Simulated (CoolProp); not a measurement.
A single-stage vapour-compression cycle with the fluid: evaporating at 288.15 K (dew point), condensing at 347.15 K (bubble point), superheat 2 K, subcooling 0 K, compressor efficiency 0.8, no pressure losses. The same conditions are run with several fluids, on thermodynamics alone (safety and materials aside).

The numbers come from the reference Helmholtz-energy equation of state of each fluid (1-butene: Lemmon 2005; R236FA: Pan 2012; R141b: Lemmon 2006; ammonia: Gao 2020; n-butane: Bücker 2006; tetrahydrofuran: Fiedler 2023) in CoolProp.

Problem. Rank 1-butene, R236FA, R141b, ammonia, n-butane, tetrahydrofuran by cooling COP, highest first.

Solution. tetrahydrofuran (3.33), R141b (3.15), ammonia (2.97), 1-butene (2.85), n-butane (2.79), R236FA (2.46)

```csv
fluid,pressure ratio,discharge temperature (K),refrigerating effect (kJ/kg),volumetric capacity (kJ/m³)
1-butene,4.84,354.4,231,1250
R236FA,5.64,347.2,76.2,993
R141b,6.77,361.4,162,431
ammonia,4.98,438.8,915,5180
n-butane,5.03,347.6,223,1010
tetrahydrofuran,9.54,378.9,349,144
```

The compression ends wet for: R236FA.
